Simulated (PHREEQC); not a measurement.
A solution holds 0.29 mol/kgw AlCl3, 0.00027 mol/kgw K2SO4 and 0.00029 mol/kgw ZnI2, at 65 °C. Closed to the air; pH follows from the charge balance.

All values are PHREEQC results (ion-association model, wateq4f.dat), not measurements.

**Question.** Give the saturation index SI = log(IAP/K) of Boehmite (AlOOH), Al(OH)3(a) (Al(OH)3), Gibbsite (Al(OH)3), before anything precipitates. Which could form?

**Answer.** Boehmite -0.36; Al(OH)3(a) -2.73; Gibbsite -0.36. All of them are undersaturated. (pH 2.55.)

Ionic strength above about 0.7 mol/kgw puts this run outside the model's range. Away from 25 °C the constants follow the database's enthalpies or fits; those with neither stay at their 25 °C values.
